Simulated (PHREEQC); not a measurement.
## Brine: speciation

Solution (25 °C): 2.1 mol/kgw MgSO4. It is in equilibrium with CO2 at log p = -3.5 (atm). Otherwise closed; pH follows from the charge balance.

The numbers come from PHREEQC with the Pitzer model, pitzer.dat.

Each row changes one thing in this solution. No solid was allowed to form.

| case | pH | HCO3- (mol/kgw) | CO2 (mol/kgw) | MgOH+ (mol/kgw) | CO3-2 (mol/kgw) | MgCO3 (mol/kgw) | SI of Magnesite (MgCO3) |
|---|---|---|---|---|---|---|---|
| as made | 5.55 | 7.65e-6 | 3.64e-6 | 5.74e-7 | 3.00e-8 | 1.23e-8 | -3.00 |
| MgSO4 from 2.1 to 1.05 mol/kgw | 5.76 | 7.97e-6 | 6.26e-6 | 2.83e-7 | 1.59e-8 | 8.83e-9 | -3.15 |
| temperature from 25 to 55 °C | 5.70 | 6.04e-6 | 1.91e-6 | 6.26e-6 | 5.17e-8 | 1.85e-8 | -2.92 |
| 0.15 mol/kgw SrBr2 added | (withheld) | 7.37e-6 | 3.64e-6 | (withheld) | 3.22e-8 | 1.48e-8 | -2.92 |
| MgSO4 replaced by MgBr2 at the same molality | 4.76 | 5.94e-7 | 4.99e-6 | 1.52e-6 | 2.17e-9 | 7.57e-9 | -3.21 |
| temperature from 25 to 35 °C | 5.62 | 7.50e-6 | 2.83e-6 | 1.43e-6 | 4.17e-8 | 1.67e-8 | -2.90 |
| diluted 5-fold with water | (withheld) | 7.38e-6 | 8.66e-6 | 1.20e-7 | 4.68e-9 | 4.95e-9 | (withheld) |
| MgSO4 replaced by MgCl2 at the same molality | 4.90 | 1.53e-6 | 5.20e-6 | 7.05e-7 | 4.94e-9 | 8.10e-9 | -3.19 |
| temperature from 25 to 80 °C | 5.66 | 3.36e-6 | 1.35e-6 | 2.19e-5 | 3.07e-8 | 8.81e-9 | -3.35 |

What belongs in the gaps?


- 0.15 mol/kgw SrBr2 added, pH: 5.52
- 0.15 mol/kgw SrBr2 added, MgOH+ (mol/kgw): 7.11e-7
- diluted 5-fold with water, pH: 5.83
- diluted 5-fold with water, SI of Magnesite (MgCO3): -3.40

Some of these states are supersaturated (in Celestite, for instance). In brines, pH and single-ion activities rest on the MacInnes convention. At this temperature some constants are extrapolated from 25 °C, and those without enthalpy data are left unchanged.
